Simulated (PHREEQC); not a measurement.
Make-up at 25 °C: 0.0025 mol/kgw NaHS, 0.096 mol/kgw NaOH, 0.0026 mol/kgw ZnCl2 and 0.15 mol/kgw HF. Closed to the air; pH follows from the charge balance.

Equilibrium calculation in PHREEQC: ion-association model, phreeqc.dat.

Q: Give the saturation index SI = log(IAP/K) of Halite (NaCl), Sphalerite (ZnS), before anything precipitates. Which could form?

A: Halite -5.09; Sphalerite +4.32. Supersaturated: Sphalerite. (pH 3.35.)

A positive SI says that a solid can form, not how fast.
